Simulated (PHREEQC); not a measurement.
KI is added in steps, without added water, to 1 kg of water holding 3 mmol/kgw H2SO4, 0.01 mmol/kgw H4SiO4 and 13 mmol/kgw H3BO3, at 20 °C. O2 is buffered at 0.21 atm. The system is closed to CO2. Solids allowed: SiO2(a). Others were left out.

Base run: PHREEQC, ion-association model, wateq4f.dat. Each further column changes one thing. The table gives KSO4- (mol/kgw).

| KI added (mol) | base | H3BO3 left out | H4SiO4 from 1e-05 to 1.5e-05 mol/kgw | 0.0086 mol/kgw NaCl added | no solid may form |
|---|---|---|---|---|---|
| 0 | 0 | 0 | 0 | 0 | 0 |
| 0.007313 | 6.53e-5 | 6.53e-5 | 6.53e-5 | 5.91e-5 | 6.53e-5 |
| 0.01219 | 0.000102 | 0.000102 | 0.000102 | 9.38e-5 | 0.000102 |
| 0.0195 | 0.000151 | 0.000151 | 0.000151 | 0.000141 | 0.000151 |
| 0.02681 | 0.000194 | 0.000194 | 0.000194 | 0.000183 | 0.000194 |
| 0.03169 | 0.000221 | 0.000221 | 0.000221 | 0.000208 | 0.000221 |
| 0.039 | 0.000258 | 0.000258 | 0.000258 | 0.000244 | 0.000258 |

 Solids allowed in the column '0.0086 mol/kgw NaCl added': SiO2(a), Halite, Mirabilite.
